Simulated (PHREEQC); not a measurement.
Dissolve 0.0021 mol/kgw NaH2PO4, 0.1 mol/kgw Na2CO3 and 0.032 mol/kgw NaCl at 20 °C. Closed to the air; pH follows from the charge balance.

The numbers come from PHREEQC with the ion-association model, phreeqc.dat.

Precipitation was switched off in this run.

Question: Order these C species by the share of C that they hold, largest first: HCO3-, NaCO3-, CO3-2, NaHCO3.

Answer: CO3-2 (53 %), NaCO3- (43 %), HCO3- (3.7 %), NaHCO3 (0.21 %)

Question: Order these P species by the share of P that they hold, largest first: NaHPO4-, PO4-3, HPO4-2.

Answer: HPO4-2 (68 %), PO4-3 (25 %), NaHPO4- (7.1 %)

The pH is 11.13 and the ionic strength 0.247 mol/kgw. Species that the database lacks are ignored.
